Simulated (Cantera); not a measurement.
Input: 1 mol CH₃F, 0.18 mol CH₄, 0.59 mol H₂, at 1175 °C and 0.320 bar.

Equilibrium computed with Cantera from the NASA thermochemical tables; the gas is ideal and each condensed phase is pure. Candidate condensed phases: C, C₆H₆, C₇H₈, C₈H₁₈; 95 gas species. Kinetics and transport are ignored.

Base state: H₂ 0.660, HF 0.339, CH₄ 0.000466, H 1.32e-5 (mole fractions); condensed: C(graphite).

**Question.** What changes in the equilibrium state with this change: CH₃F replaced by CF₄?

**Answer.** 
```tsv
species	before	after
HF	0.339	0.783
CF₄	<1e-9	0.216
CF₂	<1e-9	1.57e-5
H₂	0.660	3.50e-8
CH₄	0.000466	<1e-9
H	1.32e-5	3.05e-9
C(graphite), mol	1.18	0.655
```
Gases not in the tables: C₂F₆ and larger saturated fluorocarbons.

**Question.** What changes in the equilibrium state with this change: pressure from 0.320 bar to 5.00 Pa?

**Answer.** 
| species | before | after |
|---|---|---|
| H₂ | 0.660 | 0.660 |
| HF | 0.339 | 0.339 |
| H | 1.32e-5 | 0.00106 |
| CH₄ | 0.000466 | 7.27e-8 |
| C(graphite), mol | 1.18 | 1.18 |

**Question.** What changes in the equilibrium state with this change: CH₃F replaced by CHF₃?

**Answer.** 
```json
[
 {"species": "HF", "before": "0.339", "after": "0.991"},
 {"species": "CF₄", "before": "<1e-9", "after": "0.00854"},
 {"species": "H₂", "before": "0.660", "after": "2.82e-7"},
 {"species": "CH₄", "before": "0.000466", "after": "<1e-9"},
 {"species": "H", "before": "1.32e-5", "after": "8.65e-9"},
 {"species": "C(graphite), mol", "before": "1.18", "after": "1.15"}
]
```
Gases not in the tables: C₂F₆ and larger saturated fluorocarbons.
